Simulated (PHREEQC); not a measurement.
Dissolve 1.4 mmol/kgw H3AsO3, 27 mmol/kgw H3PO4 and 0.96 mmol/kgw NaCl at 25 °C. Closed to the air; pH follows from the charge balance.

All values are PHREEQC results (ion-association model, wateq4f.dat), not measurements.

The pH is 1.99, the ionic strength is 0.0124 mol/kgw and the total alkalinity is -27.0 meq/kg.

```tsv
species	molality	activity	log γ
H3PO4	0.0156	0.0156	0.001
H2PO4-	0.0114	0.0103	-0.047
H+	0.0114	0.0103	-0.043
H3AsO3	0.00139	0.00140	0.001
Cl-	0.000960	0.000855	-0.050
Na+	0.000960	0.000858	-0.049
H4AsO3+	8.02e-6	7.16e-6	-0.049
HPO4-2	9.56e-8	6.15e-8	-0.192
```

This is a speciation only: nothing precipitates in the calculation. H3PO4, which wateq4f.dat lacks, is added to it with the constant of phreeqc.dat.
